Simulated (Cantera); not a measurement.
Feed: 1 mol CCl4, 0.04 mol HCl, 0.1 mol H2, at 2073.15 K and 1330 Pa.

Equilibrium computed with Cantera from the NASA thermochemical tables; the gas is ideal and each condensed phase is pure. Kinetics and transport are ignored.

```
species            before    after
----------------  -------  -------
Cl                  0.928    0.857
Cl2                0.0123   0.0787
HCl                0.0601   0.0641
H                 2.49e-5  3.82e-6
C2Cl2             1.26e-5  8.08e-5
C(graphite), mol    1.000    0.999
```
Gas species are given as mole fractions.

Question: Which change was made?
(A) pressure from 1330 Pa to 2500 Pa
(B) temperature from 2073.15 K to 2875 K
(C) temperature from 2073.15 K to 3398.15 K
(D) pressure from 1330 Pa to 10000 Pa

Answer: D, pressure from 1330 Pa to 10000 Pa
